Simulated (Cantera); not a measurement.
Input: 1 mol CHF3, 0.14 mol F2, 0.054 mol HCl, equilibrated at 2475 K and 4.70e-5 bar.

Method: chemical equilibrium by Gibbs-energy minimisation in Cantera with the NASA 1993 tables (ideal gas, pure condensed phases). Candidate condensed phases: C, C6H6, C7H8, C8H18; 118 gas species. Equilibrium is a limit: real reactors are often held back by kinetics, nucleation or transport.

Base state: F 0.641, HF 0.301, CF 0.0194, Cl 0.0159, H 0.00988, C3 0.00714, CF2 0.00262, C 0.00250 (mole fractions); condensed: C(graphite).

Q: What changes in the equilibrium state with this change: temperature from 2475 K to 3523 K?

A: 
```json
[
 {"species": "F", "before": "0.641", "after": "0.609"},
 {"species": "H", "before": "0.00988", "after": "0.195"},
 {"species": "C", "before": "0.00250", "after": "0.184"},
 {"species": "HF", "before": "0.301", "after": "0.00104"},
 {"species": "CF", "before": "0.0194", "after": "0.000436"},
 {"species": "Cl", "before": "0.0159", "after": "0.0100"},
 {"species": "CF2", "before": "0.00262", "after": "2.88e-8"},
 {"species": "C5", "before": "1.90e-5", "after": "<1e-9"},
 {"species": "C3", "before": "0.00714", "after": "1.14e-5"},
 {"species": "HCl", "before": "2.06e-5", "after": "3.59e-7"},
 {"species": "C2", "before": "0.000655", "after": "0.000517"},
 {"species": "C(graphite), mol", "before": "0.839", "after": "0"}
]
```
